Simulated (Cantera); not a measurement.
A perfectly stirred reactor is fed with 4.42 % C2H6, 20.1 % O2, 75.5 % N2, equivalence ratio 0.77, at 100000 Pa; it is adiabatic with a 725 K inlet, and is followed from long to short residence time, starting on the burning branch (τ in s: 0.36, 0.088, 0.022, 0.0052, 0.0013, 0.00031, 7.6e-05, 1.8e-05, 4.5e-06).

Computed with Cantera and GRI-Mech 3.0 (53 species, 325 reactions).

One state of this run: T (K) = 2198; x C2H6 = 2.32e-6; x O2 = 0.0479; x OH = 0.00759; x H2O = 0.121; x N2O = 3.33e-7; x CH2CO = 2.28e-6. x: mole fraction; the columns are a selection and need not sum to one.

Problem. Which value of τ (s) does it belong to?
(A) 7.6e-5
(B) 0.022
(C) 0.088
(D) 0.0052

Solution. D, 0.0052
